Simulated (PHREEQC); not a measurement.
PHREEQC input (ion-association model, phreeqc.dat):

```
SOLUTION 1
  temp 25
  units mmol/kgw
  pH 7 charge
  N(5) 3.2
  Si 0.024
  C(4) 0.026
END
```

Output (species under 1e-10 mol/kgw left out):

```
Initial solution 1.

-----------------------------Solution composition------------------------------

	Elements           Molality       Moles

	C(4)              2.600e-05   2.600e-05
	N(5)              3.200e-03   3.200e-03
	Si                2.400e-05   2.400e-05

----------------------------Description of solution----------------------------

                                       pH  =   2.520      Charge balance
                                       pe  =   4.000
    Specific Conductance (µS/cm,  25°C)  = 1291
                        Density (g/cm³)  =   0.99715
                               Volume (L)  =   1.00306
                        Activity of water  =   1.000
                 Ionic strength (mol/kgw)  =   3.200e-03
                       Mass of water (kg)  =   1.000e+00
                 Total alkalinity (eq/kg)  =  -3.200e-03
                       Total CO2 (mol/kg)  =   2.600e-05
                       Temperature (°C)  =  25.00
                  Electrical balance (eq)  =   4.761e-19
 Percent error, 100*(Cat-|An|)/(Cat+|An|)  =   0.00
                               Iterations  =   9
                                  Total H  = 1.110157e+02
                                  Total O  = 5.551596e+01

----------------------------Distribution of species----------------------------

                                               Log       Log       Log    mole V
   Species          Molality    Activity  Molality  Activity     Gamma  cm³/mol

   H+              3.200e-03   3.023e-03    -2.495    -2.520    -0.025      0.00
   H2O             5.551e+01   9.999e-01     1.744    -0.000     0.000     18.07
C(4)          2.600e-05
   CO2             2.600e-05   2.602e-05    -4.585    -4.585     0.000     34.43
   HCO3-           4.065e-09   3.827e-09    -8.391    -8.417    -0.026     24.71
N(5)          3.200e-03
   NO3-            3.200e-03   3.005e-03    -2.495    -2.522    -0.027     29.51
Si            2.400e-05
   H4SiO4          2.400e-05   2.402e-05    -4.620    -4.619     0.000     52.08

------------------------------Saturation indices-------------------------------

  Phase               SI** log IAP   log K(298 K,   1 atm)

  Chalcedony       -1.07     -4.62   -3.55  SiO2
  CO2(g)           -3.12     -4.58   -1.47  CO2
  H2(g)           -13.09    -16.19   -3.10  H2
  H2O(g)           -1.50     -0.00    1.50  H2O
  O2(g)           -57.11    -60.00   -2.89  O2
  Quartz           -0.64     -4.62   -3.98  SiO2
  SiO2(a)          -1.91     -4.62   -2.71  SiO2

**For a gas, SI = log10(fugacity). Fugacity = pressure * phi / 1 atm.
  For ideal gases, phi = 1.
```

Precipitation was switched off in this run. Rows of some solids may be left out of the saturation table. The pe isn't typed and stays at its default of 4, so the indices of metals, sulfur and redox gases mean little.
